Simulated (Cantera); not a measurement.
Feed: 1 mol CHF₃, 0.52 mol HCl, equilibrated at 2275 K and 90.0 Torr.

Equilibrium computed with Cantera from the NASA thermochemical tables; the gas is ideal and each condensed phase is pure. Candidate condensed phases: C, C₆H₆, C₇H₈, C₈H₁₈; 118 gas species. Gases not in the tables: C₂F₆ and larger saturated fluorocarbons. Kinetics and transport are ignored.

Base state: HF 0.590, Cl 0.195, CF₄ 0.0978, CF₂ 0.0739, F 0.0311, HCl 0.00562, CF₃ 0.00440, Cl₂ 0.00131 (mole fractions); condensed: C(graphite).

Problem. What changes in the equilibrium state with this change: temperature from 2275 K to 1148.15 K?

Solution. 
```json
[
 {"species": "HF", "before": "0.590", "after": "0.530"},
 {"species": "CF₄", "before": "0.0978", "after": "0.232"},
 {"species": "HCl", "before": "0.00562", "after": "0.215"},
 {"species": "Cl", "before": "0.195", "after": "0.00101"},
 {"species": "F", "before": "0.0311", "after": "2.83e-9"},
 {"species": "CF₂", "before": "0.0739", "after": "6.01e-8"},
 {"species": "Cl₂", "before": "0.00131", "after": "0.0171"},
 {"species": "CF", "before": "0.000472", "after": "<1e-9"},
 {"species": "CF₃", "before": "0.00440", "after": "6.67e-8"},
 {"species": "C(graphite), mol", "before": "0.548", "after": "0.518"}
]
```
